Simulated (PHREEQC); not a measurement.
PHREEQC input (Pitzer model, pitzer.dat):

```
SOLUTION 1
  temp 25
  units mol/kgw
  pH 7 charge
  Cl 5.8
  Li 2.2
  Ca 1.8
  Br 3.4
  K 3.4
END
```

Output:

```
Initial solution 1.

-----------------------------Solution composition------------------------------

	Elements           Molality       Moles

	Br                3.400e+00   3.400e+00
	Ca                1.800e+00   1.800e+00
	Cl                5.800e+00   5.800e+00
	K                 3.400e+00   3.400e+00
	Li                2.200e+00   2.200e+00

----------------------------Description of solution----------------------------

                                       pH  =   5.570      Charge balance
                                       pe  =   4.000
    Specific Conductance (µS/cm,  25°C)  = 226186
                        Density (g/cm³)  =   1.36991
                               Volume (L)  =   1.23924
                        Activity of water  =   0.579
                 Ionic strength (mol/kgw)  =   1.100e+01
                       Mass of water (kg)  =   1.000e+00
                 Total alkalinity (eq/kg)  =   1.142e-15
                       Temperature (°C)  =  25.00
                  Electrical balance (eq)  =   1.975e-13
 Percent error, 100*(Cat-|An|)/(Cat+|An|)  =   0.00
                               Iterations  =  11
                         Gamma iterations  =   6
                      Osmotic coefficient  =   1.82548
                         Density of water  =   0.99704
                                  Total H  = 1.110124e+02
                                  Total O  = 5.550622e+01

----------------------------Distribution of species----------------------------

                                                    MacInnes  MacInnes
                                MacInnes       Log       Log       Log    mole V
   Species          Molality    Activity  Molality  Activity     Gamma  cm³/mol

   OH-             9.142e-08   2.177e-09    -7.039    -8.662    -1.623     10.98
   H+              9.142e-08   2.693e-06    -7.039    -5.570     1.469      0.00
   H2O             5.551e+01   5.793e-01     1.744    -0.237     0.000     18.07
Br            3.400e+00
   Br-             3.400e+00   4.346e+00     0.531     0.638     0.107     26.34
Ca            1.800e+00
   Ca+2            1.800e+00   4.836e+01     0.255     1.684     1.429    -12.39
Cl            5.800e+00
   Cl-             5.800e+00   4.371e+00     0.763     0.641    -0.123     20.69
K             3.400e+00
   K+              3.400e+00   5.201e+00     0.531     0.716     0.185     14.29
Li            2.200e+00
   Li+             2.200e+00   5.373e+01     0.342     1.730     1.388      0.19

------------------------------Saturation indices-------------------------------

  Phase               SI** log IAP   log K(298 K,   1 atm)

  H2O(g)           -1.74     -0.24    1.50  H2O
  Portlandite     -10.45    -15.64   -5.19  Ca(OH)2
  Sylvite           0.46      1.36    0.90  KCl

**For a gas, SI = log10(fugacity). Fugacity = pressure * phi / 1 atm.
  For ideal gases, phi = 1.
```

No solid was allowed to form. Saturation is exceeded, for instance for Sylvite; the values hold only as long as no solid forms. Rows of some solids may be left out of the saturation table. The pe isn't typed and stays at its default of 4, so the indices of metals, sulfur and redox gases mean little.
